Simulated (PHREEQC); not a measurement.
Part of a PHREEQC output (ion-association model, phreeqc.dat) (species under 1e-09 mol/kgw left out):

```
Initial solution 1.

-----------------------------Solution composition------------------------------

	Elements           Molality       Moles

	B                 3.900e-02   3.900e-02
	S(6)              3.000e-03   3.000e-03
	Zn                3.000e-03   3.000e-03

----------------------------Description of solution----------------------------

                                       pH  =   5.337      Charge balance
                                       pe  =   4.000
    Specific Conductance (µS/cm,  25°C)  = 557
                        Density (g/cm³)  =   0.99842
                               Volume (L)  =   1.00448
                        Activity of water  =   0.999
                 Ionic strength (mol/kgw)  =   9.554e-03
                       Mass of water (kg)  =   1.000e+00
                 Total alkalinity (eq/kg)  =  -5.439e-13
                       Temperature (°C)  =  25.00
                  Electrical balance (eq)  =  -5.662e-13
 Percent error, 100*(Cat-|An|)/(Cat+|An|)  =  -0.00
                               Iterations  =   6
                                  Total H  = 1.111294e+02
                                  Total O  = 5.563522e+01

----------------------------Distribution of species----------------------------

                                               Log       Log       Log    mole V
   Species          Molality    Activity  Molality  Activity     Gamma  cm³/mol

   H+              5.036e-06   4.607e-06    -5.298    -5.337    -0.039      0.00
   OH-             2.434e-09   2.195e-09    -8.614    -8.659    -0.045     -4.04
   H2O             5.551e+01   9.992e-01     1.744    -0.000     0.000     18.07
B             3.900e-02
   H3BO3           3.899e-02   3.908e-02    -1.409    -1.408     0.001     39.23
   H2BO3-          5.401e-06   4.881e-06    -5.268    -5.311    -0.044     (0)
S(6)          3.000e-03
   SO4-2           2.375e-03   1.598e-03    -2.624    -2.797    -0.172     14.76
   ZnSO4           6.006e-04   6.019e-04    -3.221    -3.220     0.001     21.71
   Zn(SO4)2-2      1.172e-05   7.817e-06    -4.931    -5.107    -0.176    -12.82
   HSO4-           7.919e-07   7.156e-07    -6.101    -6.145    -0.044     40.34
Zn            3.000e-03
   Zn+2            2.387e-03   1.607e-03    -2.622    -2.794    -0.172    -25.16
   ZnSO4           6.006e-04   6.019e-04    -3.221    -3.220     0.001     21.71
   Zn(SO4)2-2      1.172e-05   7.817e-06    -4.931    -5.107    -0.176    -12.82
   ZnOH+           4.229e-07   3.822e-07    -6.374    -6.418    -0.044     (0)

------------------------------Saturation indices-------------------------------

  Phase               SI** log IAP   log K(298 K,   1 atm)

  H2(g)           -18.72    -21.82   -3.10  H2
  H2O(g)           -1.50     -0.00    1.50  H2O
  O2(g)           -45.84    -48.73   -2.89  O2
  Zn(OH)2(e)       -3.62      7.88   11.50  Zn(OH)2

**For a gas, SI = log10(fugacity). Fugacity = pressure * phi / 1 atm.
  For ideal gases, phi = 1.
```

What share of the Zn does its main species hold, and what mean charge does dissolved Zn carry?

Zn+2 holds 80 % of the Zn; over all its species the charge per Zn is 1.58.

This is a speciation only: nothing precipitates in the calculation. Rows of some solids may be left out of the saturation table. The pe isn't typed and stays at its default of 4, so the indices of metals, sulfur and redox gases mean little.
